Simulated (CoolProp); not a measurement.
A simple Rankine cycle with R1234ze(Z): condensing at 330.15 K, boiler at 1.47 MPa, turbine inlet 439 K, turbine efficiency 0.6, pump efficiency 0.7, no recuperator. Each further row changes one setting.

Computed with CoolProp (reference Helmholtz-energy equation of state, Akasaka 2019).

| case | thermal efficiency (%) | net work (kJ/kg) | heat in (kJ/kg) | turbine exit temperature (K) | volume ratio over the turbine |
|---|---|---|---|---|---|
| as stated | [?] | 17.3 | 285 | 410.4 | 3.19 |
| condensing temperature 322.15 K | 7.1 | [?] | 296 | 405.7 | 4.00 |
| boiler pressure 1.03 MPa | [?] | 12.5 | 291 | 420.7 | 2.18 |
| turbine efficiency 0.5 | 5.0 | [?] | 285 | 413.3 | [?] |

Question: What belongs in the gaps?

Answer: 
- as stated, thermal efficiency (%): 6.1
- condensing temperature 322.15 K, net work (kJ/kg): 20.8
- boiler pressure 1.03 MPa, thermal efficiency (%): 4.3
- turbine efficiency 0.5, net work (kJ/kg): 14.2
- turbine efficiency 0.5, volume ratio over the turbine: 3.22
